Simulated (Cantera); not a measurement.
# Adiabatic ignition

An adiabatic, constant-pressure homogeneous reactor starts with C2H4 : O2 : N2 = 0.65 : 2 : 19.4 (molar parts), equivalence ratio 0.98, at 975 K and 2.90 bar.

Computed with Cantera and GRI-Mech 3.0 (53 species, 325 reactions). GRI-Mech 3.0 was tuned for natural gas; its chemistry of ethylene as a main component is partial and can be far from experiment. Below about 1000 K GRI-Mech 3.0 lacks low-temperature oxidation paths.

```csv
t (s),T (K),x C2H4,x O2,x H2O2,x N2O,x HO2,x C2H2,x HCN
8.00e-6,975,0.0295,0.0907,<1e-12,<1e-12,<1e-12,1.07e-12,<1e-12
1.92e-5,975,0.0295,0.0907,<1e-12,<1e-12,<1e-12,2.57e-12,<1e-12
4.60e-5,975,0.0295,0.0907,<1e-12,<1e-12,<1e-12,6.18e-12,<1e-12
0.000110,975,0.0295,0.0907,<1e-12,<1e-12,<1e-12,1.48e-11,<1e-12
0.000265,975,0.0295,0.0907,<1e-12,<1e-12,<1e-12,3.55e-11,<1e-12
0.000635,975,0.0295,0.0907,<1e-12,<1e-12,<1e-12,8.52e-11,<1e-12
0.00152,975,0.0295,0.0907,<1e-12,<1e-12,<1e-12,2.04e-10,<1e-12
0.00365,975,0.0295,0.0907,<1e-12,<1e-12,<1e-12,4.90e-10,<1e-12
0.00876,975,0.0295,0.0907,<1e-12,<1e-12,<1e-12,1.18e-9,<1e-12
0.0210,975,0.0295,0.0907,<1e-12,<1e-12,1.42e-12,2.82e-9,<1e-12
0.0504,975,0.0295,0.0907,<1e-12,<1e-12,4.22e-12,6.76e-9,<1e-12
0.121,975,0.0295,0.0907,<1e-12,<1e-12,1.68e-11,1.62e-8,<1e-12
0.290,975,0.0295,0.0907,<1e-12,<1e-12,1.61e-10,3.89e-8,<1e-12
0.695,975,0.0295,0.0907,1.54e-9,1.20e-12,9.41e-8,9.48e-8,<1e-12
1.67,2023,<1e-12,0.00256,1.01e-8,9.49e-8,1.13e-7,<1e-12,<1e-12
4.00,2022,<1e-12,0.00239,9.71e-9,9.26e-8,1.08e-7,<1e-12,<1e-12
```
x: mole fraction; the columns are a selection and need not sum to one.

```
Property                                                            Result
---------------------------------  ---------------------------------------
time of steepest temperature rise                                  0.739 s
temperature at 4.00 s                                               2022 K
equilibrium temperature                                             2022 K
x(C2H4) at 4.00 s                    <1e-12 (gas-phase equilibrium <1e-12)
x(O2) at 4.00 s                    0.00239 (gas-phase equilibrium 0.00237)
x(H2O2) at 4.00 s                  9.71e-9 (gas-phase equilibrium 9.65e-9)
```
